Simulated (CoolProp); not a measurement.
A single-stage vapour-compression cycle with the fluid: evaporating at 316.15 K (dew point), condensing at 381.15 K (bubble point), superheat 10 K, subcooling 5 K, compressor efficiency 0.7, no pressure losses. The same conditions are run with several fluids, on thermodynamics alone (safety and materials aside).

Model: reference Helmholtz-energy equation of state of each fluid (benzene: Thol 2012; 1-butene: Lemmon 2005; n-perfluorohexane: Gao 2022; ethanol: Schroeder 2014; trans-2-butene: Lemmon 2005; cyclopropane: Polt 1992), in CoolProp. The equations of Platzer and Polt are older, rougher fits.

**Question.** Rank benzene, 1-butene, n-perfluorohexane, ethanol, trans-2-butene, cyclopropane by cooling COP, highest first.

**Answer.** ethanol (2.92), benzene (2.88), trans-2-butene (2.40), 1-butene (2.30), cyclopropane (2.18), n-perfluorohexane (1.57)

| fluid | pressure ratio | discharge temperature (K) | refrigerating effect (kJ/kg) | volumetric capacity (kJ/m³) |
|---|---|---|---|---|
| benzene | 8.08 | 413.1 | 319 | 256 |
| 1-butene | 4.19 | 395.9 | 199 | 2280 |
| n-perfluorohexane | 7.08 | 381.2 | 29.4 | 233 |
| ethanol | 14.1 | 474.1 | 742 | 265 |
| trans-2-butene | 4.41 | 396.0 | 221 | 2010 |
| cyclopropane | 3.66 | 412.2 | 223 | 4680 |

The compression ends wet for: n-perfluorohexane.
